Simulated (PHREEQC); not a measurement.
Part of a PHREEQC output (ion-association model, phreeqc.dat) (species under 1e-09 mol/kgw left out):

```
Initial solution 1.

-----------------------------Solution composition------------------------------

	Elements           Molality       Moles

	Cl                2.200e-01   2.200e-01
	Cu(2)             1.100e-01   1.100e-01
	Fe(2)             1.100e-02   1.100e-02
	S(6)              1.400e-02   1.400e-02

----------------------------Description of solution----------------------------

                                       pH  =   2.504      Charge balance
                                       pe  =   4.000
    Specific Conductance (µS/cm,  72°C)  = 34247
                        Density (g/cm³)  =   0.99142
                               Volume (L)  =   1.02555
                        Activity of water  =   0.995
                 Ionic strength (mol/kgw)  =   2.471e-01
                       Mass of water (kg)  =   1.000e+00
                 Total alkalinity (eq/kg)  =  -6.000e-03
                       Temperature (°C)  =  72.00
                  Electrical balance (eq)  =   1.697e-14
 Percent error, 100*(Cat-|An|)/(Cat+|An|)  =   0.00
                               Iterations  =  11
                                  Total H  = 1.110184e+02
                                  Total O  = 5.556222e+01

----------------------------Distribution of species----------------------------

                                               Log       Log       Log    mole V
   Species          Molality    Activity  Molality  Activity     Gamma  cm³/mol

   H+              4.049e-03   3.135e-03    -2.393    -2.504    -0.111      0.00
   H2O             5.551e+01   9.949e-01     1.744    -0.002     0.000     18.45
Cl            2.200e-01
   Cl-             1.654e-01   1.121e-01    -0.781    -0.951    -0.169     18.34
   CuCl+           4.823e-02   3.284e-02    -1.317    -1.484    -0.167     -5.67
   CuCl2           2.896e-03   3.065e-03    -2.538    -2.514     0.025     63.56
   FeCl+           5.496e-04   3.940e-04    -3.260    -3.405    -0.145     (0)
   CuCl3-          3.675e-06   2.502e-06    -5.435    -5.602    -0.167     (0)
   CuCl4-2         1.455e-08   3.597e-09    -7.837    -8.444    -0.607     (0)
Cu(2)         1.100e-01
   Cu+2            5.368e-02   1.491e-02    -1.270    -1.826    -0.556    -26.54
   CuCl+           4.823e-02   3.284e-02    -1.317    -1.484    -0.167     -5.67
   CuSO4           5.187e-03   5.491e-03    -2.285    -2.260     0.025     16.58
   CuCl2           2.896e-03   3.065e-03    -2.538    -2.514     0.025     63.56
   CuCl3-          3.675e-06   2.502e-06    -5.435    -5.602    -0.167     (0)
   Cu2(OH)2+2      2.092e-07   5.522e-08    -6.680    -7.258    -0.578     (0)
   CuOH+           6.953e-08   4.734e-08    -7.158    -7.325    -0.167     (0)
   CuCl4-2         1.455e-08   3.597e-09    -7.837    -8.444    -0.607     (0)
Fe(2)         1.100e-02
   Fe+2            9.168e-03   2.547e-03    -2.038    -2.594    -0.556    -19.22
   FeSO4           1.225e-03   1.296e-03    -2.912    -2.887     0.025    -10.46
   FeCl+           5.496e-04   3.940e-04    -3.260    -3.405    -0.145     (0)
   FeHSO4+         5.798e-05   4.156e-05    -4.237    -4.381    -0.145     (0)
   FeOH+           7.532e-09   5.311e-09    -8.123    -8.275    -0.152     (0)
S(6)          1.400e-02
   SO4-2           5.637e-03   1.362e-03    -2.249    -2.866    -0.617     18.28
   CuSO4           5.187e-03   5.491e-03    -2.285    -2.260     0.025     16.58
   HSO4-           1.893e-03   1.357e-03    -2.723    -2.867    -0.145     42.01
   FeSO4           1.225e-03   1.296e-03    -2.912    -2.887     0.025    -10.46
   FeHSO4+         5.798e-05   4.156e-05    -4.237    -4.381    -0.145     (0)

------------------------------Saturation indices-------------------------------

  Phase               SI** log IAP   log K(345 K,   1 atm)

  H2(g)           -13.20    -16.33   -3.13  H2
  H2O(g)           -0.48     -0.00    0.48  H2O
  Melanterite      -3.68     -5.48   -1.79  FeSO4:7H2O
  O2(g)           -43.52    -46.62   -3.09  O2

**For a gas, SI = log10(fugacity). Fugacity = pressure * phi / 1 atm.
  For ideal gases, phi = 1.
```

### Question
What share of the Cl does its main species hold, and what mean charge does dissolved Cl carry?

### Answer
Cl- holds 75 % of the Cl; over all its species the charge per Cl is -0.53.

This is a speciation only: nothing precipitates in the calculation. At this temperature some constants are extrapolated from 25 °C, and those without enthalpy data are left unchanged. Rows of some solids may be left out of the saturation table. The pe isn't typed and stays at its default of 4, so the indices of metals, sulfur and redox gases mean little. The printed conductance leaves out ions that have no diffusion coefficient in the database. Solids whose constants lack an enthalpy keep their 25 °C log K in the table.
